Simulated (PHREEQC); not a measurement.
Predominance of Mn at 25 °C: total Mn 6e-05 mol/kgw, in an inert sodium salt; pH is set by adding NaOH or an inert acid, and the ionic strength runs from 0.0014 to 0.53 mol/kgw over the map. No CO2 enters from the air. The second axis is log10 of total C(4) in mol/kgw; Mn is present as Mn(2), closed to oxygen. Solids allowed: Rhodochrosite, Pyrochroite. Others were left out.  Each point names the form that holds most of the Mn.

Computed with PHREEQC (ion-association model, wateq4f.dat).

Problem. At log total C(4) = -5, how does the predominant form change with pH (grid from 4 to 13, step 0.56)?

Solution. Mn+2 at pH 4 to 9.62; Pyrochroite (solid) at pH 10.19 to 13.

Problem. At log total C(4) = -2.33, how does the predominant form change with pH (grid from 4 to 13, step 0.56)?

Solution. Mn+2 at pH 4 to 6.25; Rhodochrosite (solid) at pH 6.81 to 11.31; Pyrochroite (solid) at pH 11.88 to 13.

Phases and species missing from the database can't appear, and slow reactions may keep a real system off this map.
